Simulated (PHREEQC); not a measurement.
PHREEQC input (ion-association model, wateq4f.dat):

```
SOLUTION 1
  temp 25
  units mol/kgw
  pH 7 charge
  Na 0.15
  Si 0.0054
  K 0.0108
END
```

Output (species under 1e-08 mol/kgw left out):

```
Initial solution 1.

-----------------------------Solution composition------------------------------

	Elements           Molality       Moles

	K                 1.080e-02   1.080e-02
	Na                1.500e-01   1.500e-01
	Si                5.400e-03   5.400e-03

----------------------------Description of solution----------------------------

                                       pH  =  13.043      Charge balance
                                       pe  =   4.000
                        Activity of water  =   0.995
                 Ionic strength (mol/kgw)  =   1.642e-01
                       Mass of water (kg)  =   1.000e+00
                 Total alkalinity (eq/kg)  =   1.608e-01
                       Temperature (°C)  =  25.00
                  Electrical balance (eq)  =  -2.220e-16
 Percent error, 100*(Cat-|An|)/(Cat+|An|)  =  -0.00
                               Iterations  =  11
                                  Total H  = 1.111773e+02
                                  Total O  = 5.567984e+01

----------------------------Distribution of species----------------------------

                                               Log       Log       Log    mole V
   Species          Molality    Activity  Molality  Activity     Gamma  cm³/mol

   OH-             1.520e-01   1.099e-01    -0.818    -0.959    -0.141     (0)
   H2O             5.551e+01   9.946e-01     1.744    -0.002     0.000     18.07
K             1.080e-02
   K+              1.080e-02   7.851e-03    -1.967    -2.105    -0.139     (0)
Na            1.500e-01
   Na+             1.500e-01   1.131e-01    -0.824    -0.946    -0.123     (0)
Si            5.400e-03
   H2SiO4-2        3.374e-03   1.115e-03    -2.472    -2.953    -0.481     (0)
   H3SiO4-         2.025e-03   1.485e-03    -2.693    -2.828    -0.135     (0)
   H4SiO4          8.786e-07   9.124e-07    -6.056    -6.040     0.016     (0)

------------------------------Saturation indices-------------------------------

  Phase               SI** log IAP   log K(298 K,   1 atm)

  Chalcedony       -2.48     -6.04   -3.55  SiO2
  Cristobalite     -2.45     -6.04   -3.59  SiO2
  H2(g)           -34.09    -37.24   -3.15  H2
  H2O(g)           -1.51     -0.00    1.51  H2O
  O2(g)           -15.02    -17.91   -2.89  O2
  Quartz           -2.05     -6.04   -3.98  SiO2
  Silicagel        -3.02     -6.04   -3.02  SiO2
  SiO2(a)          -3.32     -6.04   -2.71  SiO2

**For a gas, SI = log10(fugacity). Fugacity = pressure * phi / 1 atm.
  For ideal gases, phi = 1.
```

This is a speciation only: nothing precipitates in the calculation. Rows of some solids may be left out of the saturation table. The pe isn't typed and stays at its default of 4, so the indices of metals, sulfur and redox gases mean little.
